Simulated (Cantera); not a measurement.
# Reactions in the system B-N-O

Standard-state values (1 bar) from the NASA 1993 polynomials, evaluated with Cantera. Values are per mole of reaction as written; species without (g) are pure solids or liquids, kept so even where they would boil at 1 bar.

B₂O₃(g) + 3 NO(g) = 3 NO₂(g) + 2 B

```tsv
T (K)	ΔH° (kJ)	ΔS° (J/K)	ΔG° (kJ)	log10 K	condensed phases
300	664.7	-184.0	719.9	-125.34	B(s)
900	664.3	-188.1	833.5	-48.38	B(s)
1100	666.5	-185.9	870.9	-41.36	B(s)
1300	669.0	-183.7	907.9	-36.48	B(s)
1500	671.9	-181.7	944.4	-32.89	B(s)
1700	675.0	-179.7	980.6	-30.13	B(s)
1900	678.5	-177.8	1016.3	-27.94	B(s)
2100	682.3	-175.9	1051.7	-26.16	B(s)
2300	686.5	-174.0	1086.7	-24.68	B(s)
2500	791.8	-129.2	1114.9	-23.29	B(l)
2700	796.9	-127.3	1140.5	-22.06	B(l)
2900	802.3	-125.3	1165.8	-21.00	B(l)
```
